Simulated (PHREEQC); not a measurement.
PHREEQC input (ion-association model, phreeqc.dat):

```
SOLUTION 1
  temp 70
  units mol/kgw
  pH 7 charge
  K 0.1415
  C(4) 0.07
END
```

Output:

```
Initial solution 1.

-----------------------------Solution composition------------------------------

	Elements           Molality       Moles

	C(4)              7.000e-02   7.000e-02
	K                 1.415e-01   1.415e-01

----------------------------Description of solution----------------------------

                                       pH  =  10.605      Charge balance
                                       pe  =   4.000
    Specific Conductance (µS/cm,  70°C)  = 33179
                        Density (g/cm³)  =   0.98619
                               Volume (L)  =   1.02405
                        Activity of water  =   0.996
                 Ionic strength (mol/kgw)  =   2.035e-01
                       Mass of water (kg)  =   1.000e+00
                 Total alkalinity (eq/kg)  =   1.415e-01
                       Total CO2 (mol/kg)  =   7.000e-02
                       Temperature (°C)  =  70.00
                  Electrical balance (eq)  =  -2.385e-15
 Percent error, 100*(Cat-|An|)/(Cat+|An|)  =  -0.00
                               Iterations  =   9
                                  Total H  = 1.110299e+02
                                  Total O  = 5.572568e+01

----------------------------Distribution of species----------------------------

                                               Log       Log       Log    mole V
   Species          Molality    Activity  Molality  Activity     Gamma  cm³/mol

   OH-             9.459e-03   6.478e-03    -2.024    -2.189    -0.164     -3.41
   H+              3.175e-11   2.485e-11   -10.498   -10.605    -0.106      0.00
   H2O             5.551e+01   9.962e-01     1.744    -0.002     0.000     18.43
C(4)          7.000e-02
   CO3-2           6.204e-02   1.734e-02    -1.207    -1.761    -0.554     -5.36
   HCO3-           7.959e-03   5.787e-03    -2.099    -2.238    -0.138     26.65
   CO2             2.802e-07   2.937e-07    -6.553    -6.532     0.020     36.77
   (CO2)2          4.773e-15   5.002e-15   -14.321   -14.301     0.020     73.54
H(0)          5.652e-33
   H2              2.826e-33   2.962e-33   -32.549   -32.528     0.020     28.58
K             1.415e-01
   K+              1.415e-01   9.758e-02    -0.849    -1.011    -0.161     10.27
O(0)          3.737e-15
   O2              1.868e-15   1.958e-15   -14.729   -14.708     0.020     32.79

------------------------------Saturation indices-------------------------------

  Phase               SI** log IAP   log K(343 K,   1 atm)

  CO2(g)           -4.69     -6.53   -1.85  CO2
  H2(g)           -29.39    -32.53   -3.14  H2
  H2O(g)           -0.52     -0.00    0.51  H2O
  O2(g)           -11.62    -14.71   -3.09  O2

**For a gas, SI = log10(fugacity). Fugacity = pressure * phi / 1 atm.
  For ideal gases, phi = 1.
```

This is a speciation only: nothing precipitates in the calculation. Species that the database lacks are ignored. Constants without temperature data keep their 25 °C values here. Rows of some solids may be left out of the saturation table. The pe isn't typed and stays at its default of 4, so the indices of metals, sulfur and redox gases mean little. Solids whose constants lack an enthalpy keep their 25 °C log K in the table.
